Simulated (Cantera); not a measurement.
Source: NASA polynomial tables (part measured, part estimated), evaluated in Cantera. Values are per mole of reaction as written; species without (g) are pure solids or liquids, kept so even where they would boil at 1 bar.

8 FeCl₂(g) + H₂(g) + 2 CCl₄(g) ⇌ 8 FeCl₃ + C₂H₂(g)

```
T (K)    ΔH° (kJ)   ΔS° (J/K)    ΔG° (kJ)     log10 K  condensed phases
-----  ----------  ----------  ----------  ----------  ----------------
300       -1647.2     -1804.6     -1105.8      192.53          FeCl₃(s)
400    (withheld)  (withheld)  (withheld)  (withheld)          FeCl₃(s)
450       -1616.8     -1723.9      -841.0       97.62          FeCl₃(s)
500    (withheld)  (withheld)  (withheld)  (withheld)          FeCl₃(s)
550       -1586.5     -1663.5      -671.6       63.79          FeCl₃(s)
600    (withheld)  (withheld)  (withheld)  (withheld)          FeCl₃(l)
650       -1203.1     -1001.5      -552.1       44.37          FeCl₃(l)
700    (withheld)  (withheld)  (withheld)  (withheld)          FeCl₃(l)
750       -1162.3      -943.2      -454.9       31.68          FeCl₃(l)
```

### Question
Some entries are withheld; supply them.

### Answer

- 400, ΔH° (kJ): -1628.7
- 400, ΔS° (J/K): -1752.0
- 400, ΔG° (kJ): -927.9
- 400, log10 K: 121.17
- 500, ΔH° (kJ): -1602.5
- 500, ΔS° (J/K): -1693.9
- 500, ΔG° (kJ): -755.6
- 500, log10 K: 78.93
- 600, ΔH° (kJ): -1223.6
- 600, ΔS° (J/K): -1034.4
- 600, ΔG° (kJ): -603.0
- 600, log10 K: 52.49
- 700, ΔH° (kJ): -1182.7
- 700, ΔS° (J/K): -971.3
- 700, ΔG° (kJ): -502.8
- 700, log10 K: 37.52
